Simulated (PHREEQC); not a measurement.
Consider water at 25 °C with 0.75 mol/kgw MgCl2 and 0.11 mol/kgw Na2B4O7. Closed to the air; pH follows from the charge balance.

All values are PHREEQC results (Pitzer model, pitzer.dat), not measurements.

### Question
Give the saturation index SI = log(IAP/K) of Brucite (Mg(OH)2), Boric_acid,s (B(OH)3), Bischofite (MgCl2:6H2O), Borax (Na2(B4O5(OH)4):8H2O), before anything precipitates. Which could form?

### Answer
Brucite -1.43; Boric_acid,s -0.93; Bischofite -5.44; Borax -1.55. All of them are undersaturated. (pH 8.15.)

In brines, pH and single-ion activities rest on the MacInnes convention.

A positive SI says that a solid can form, not how fast.
